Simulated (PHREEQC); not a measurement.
Dissolve 0.007 mol MgSO4 and 0.00067 mol K2SO4 per kg of water at 35 °C. Closed to the air; pH follows from the charge balance.

The numbers come from PHREEQC with the ion-association model, wateq4f.dat.

Each row changes one thing in this solution. Precipitation was switched off in this run.

| case | pH | ionic strength (mol/kgw) | SO4-2 (mol/kgw) | Mg+2 (mol/kgw) | MgSO4 (mol/kgw) | MgOH+ (mol/kgw) | SI of Epsomite (MgSO4:7H2O) | SI of Brucite (Mg(OH)2) |
|---|---|---|---|---|---|---|---|---|
| as made | 6.74 | 0.0203 | 0.00522 | 0.00458 | 0.00242 | 1.48e-7 | -3.02 | -5.28 |
| temperature from 35 to 80 °C | 6.21 | 0.0155 | 0.00401 | 0.00339 | 0.00361 | 8.91e-7 | ___ | -4.02 |
| temperature from 35 to 85 °C | 6.17 | 0.0150 | 0.00390 | 0.00328 | 0.00372 | ___ | -3.56 | -3.89 |
| K2SO4 replaced by KHCO3 at the same molality | ___ | 0.0195 | 0.00471 | 0.00469 | 0.00228 | ___ | -3.05 | -3.00 |
| K2SO4 left out | 6.73 | 0.0188 | 0.00470 | 0.00470 | 0.00231 | 1.50e-7 | -3.04 | -5.28 |

Task: What belongs in the gaps?

Result: 
- temperature from 35 to 80 °C, SI of Epsomite (MgSO4:7H2O): -3.51
- temperature from 35 to 85 °C, MgOH+ (mol/kgw): 1.07e-6
- K2SO4 replaced by KHCO3 at the same molality, pH: 7.88
- K2SO4 replaced by KHCO3 at the same molality, MgOH+ (mol/kgw): 2.06e-6

Species that the database lacks are ignored. Away from 25 °C the constants follow the database's enthalpies or fits; those with neither stay at their 25 °C values.
